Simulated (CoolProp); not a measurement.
The fluid at 298.15 K and 7.39 MPa (liquid) is heated at constant pressure to 348 K. The same conditions are run with several fluids, on thermodynamics alone (safety and materials aside).

Values from CoolProp's reference Helmholtz-energy equation of state of each fluid (CHF3 (R23): Penoncello 2003; isobutene: Lemmon 2005; R404A: Lemmon 2003; R365MFC: Lemmon 2016; isopentane: Lemmon 2006). Blends and air are pseudo-pure fits.

```
fluid       heat (kJ/kg)    final phase  final density (kg/m³)
----------  ------------  -------------  ---------------------
CHF3 (R23)           134  supercritical                    284
isobutene            122         liquid                    539
R404A               77.3  supercritical                    859
R365MFC             70.2         liquid                   1170
isopentane           118         liquid                    576
```
